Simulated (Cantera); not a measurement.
Cantera with NASA thermochemical tables; ideal gases at 1 bar, condensed phases pure. Values are per mole of reaction as written; species without (g) are pure solids or liquids, kept so even where they would boil at 1 bar.

2 Cu2O + N2(g) = 4 Cu + 2 NO(g)

| T (K) | ΔH° (kJ) | ΔS° (J/K) | ΔG° (kJ) | log10 K |
|---|---|---|---|---|
| 800 | 520.6 | 172.3 | 382.8 | -24.99 |
| 875 | ? | ? | ? | ? |
| 950 | 518.8 | 170.3 | 357.1 | -19.63 |
| 1025 | 517.9 | 169.3 | 344.3 | -17.55 |
| 1100 | 516.9 | 168.4 | 331.7 | -15.75 |
| 1175 | 515.9 | 167.5 | 319.1 | -14.18 |
| 1250 | ? | ? | ? | ? |
| 1325 | ? | ? | ? | ? |

Q: Complete the blanks.

A: 
- 875, ΔH° (kJ): 519.7
- 875, ΔS° (J/K): 171.3
- 875, ΔG° (kJ): 369.9
- 875, log10 K: -22.08
- 1250, ΔH° (kJ): 514.9
- 1250, ΔS° (J/K): 166.7
- 1250, ΔG° (kJ): 306.5
- 1250, log10 K: -12.81
- 1325, ΔH° (kJ): 513.8
- 1325, ΔS° (J/K): 165.9
- 1325, ΔG° (kJ): 294.1
- 1325, log10 K: -11.59
